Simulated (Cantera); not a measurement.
Cantera with NASA thermochemical tables; ideal gases at 1 bar, condensed phases pure. Values are per mole of reaction as written; species without (g) are pure solids or liquids, kept so even where they would boil at 1 bar.

Problem. Between 800 and 2400 K, where is each reaction favourable under standard conditions?
- 4 K(g) + C2H2(g) + 8 O(g) ⇌ 2 K2CO3 + 2 OH(g)

Solution. 
- 4 K(g) + C2H2(g) + 8 O(g) ⇌ 2 K2CO3 + 2 OH(g): ΔG° is -3642 kJ at 800 K and -1566 kJ at 2400 K; it stays negative (K > 1). ΔH° is -4487 kJ and ΔS° -1217 J/K at 2400 K.
